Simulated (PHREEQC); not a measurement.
Solution (71 °C): 0.11 mol K3PO4 and 0.0055 mol Fe(NO3)3 per kg of water. Closed to the air; pH follows from the charge balance.

Model: ion-association model, wateq4f.dat, run in PHREEQC.

### Question
Give the saturation index SI = log(IAP/K) of Strengite (FePO4:2H2O), Goethite (FeOOH), Hematite (Fe2O3), before anything precipitates. Which could form?

### Answer
Strengite -4.71; Goethite +7.36; Hematite +16.91. Supersaturated: Goethite, Hematite. (pH 11.11.)

H3PO4, which wateq4f.dat lacks, is added to it with the constant of phreeqc.dat. Constants without temperature data keep their 25 °C values here.

A positive SI says that a solid can form, not how fast.
